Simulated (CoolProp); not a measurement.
The fluid at 356.73 K and 0.122 MPa flows at 10 m/s in a round tube of 25 mm bore and 45 µm roughness, fully developed (64/Re and Nu = 3.66 if laminar; Colebrook and Gnielinski if turbulent). The same conditions are run with several fluids, on thermodynamics alone (safety and materials aside).

Values from CoolProp's reference Helmholtz-energy equation of state of each fluid (C3F8 (R218): Lemmon 2006; isobutane: Bücker 2006; R245fa: Akasaka 2015; methane: Setzmann 1991; R1234ze(E): Thol 2016).

| fluid | Reynolds number | Darcy friction factor | pressure drop (Pa/m) | heat-transfer coefficient (W/(m² K)) | mass flow (kg/h) |
|---|---|---|---|---|---|
| C3F8 (R218) | 132000 | 0.0242 | 379 | 234 | 139 |
| isobutane | 68300 | 0.0253 | 123 | 170 | 43.0 |
| R245fa | 99400 | 0.0246 | 277 | 202 | 99.6 |
| methane | 12700 | 0.0319 | 42.2 | 68.7 | 11.7 |
| R1234ze(E) | 80500 | 0.0250 | 238 | 161 | 84.2 |

Transport values come from each fluid's own correlations; those of C3F8 (R218), R245fa, R1234ze(E) are estimates that may be off by 10 % or more.
